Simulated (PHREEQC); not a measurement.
Solution (70 °C): 0.11 mol/kgw CuSO4 and 0.27 mol/kgw NiCl2. It is in equilibrium with CO2 at log p = 0 (atm). Otherwise closed; pH follows from the charge balance.

The numbers come from PHREEQC with the ion-association model, wateq4f.dat.

### Question
Give the saturation index SI = log(IAP/K) of Morenosite (NiSO4:7H2O), Atacamite (Cu2(OH)3Cl), Tenorite (CuO), Malachite (Cu2(OH)2CO3), before anything precipitates. Which could form?

### Answer
Morenosite -1.55; Atacamite +0.96; Tenorite -0.69; Malachite -0.49. Supersaturated: Atacamite. (pH 3.79.)

Ionic strength above about 0.7 mol/kgw puts this run outside the model's range. Constants without temperature data keep their 25 °C values here.

A positive SI says that a solid can form, not how fast.
